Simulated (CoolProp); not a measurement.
Isopentane at 313.43 K and 0.359 MPa is throttled through a valve to 0.0765 MPa with no heat exchange. Each further row changes one setting.

Model: reference Helmholtz-energy equation of state, Lemmon 2006, in CoolProp. It is a short technical equation, of lower accuracy than the large ones.

```
case                        temperature change (K)                       final phase  final density (kg/m³)
--------------------------  ----------------------  --------------------------------  ---------------------
as stated                                    -20.3  two-phase, vapour fraction 0.135                   17.0
outlet pressure 0.0229 MPa                   -49.4  two-phase, vapour fraction 0.298                   2.56
outlet pressure 0.0994 MPa                   -13.0  two-phase, vapour fraction 0.088                   32.3
```
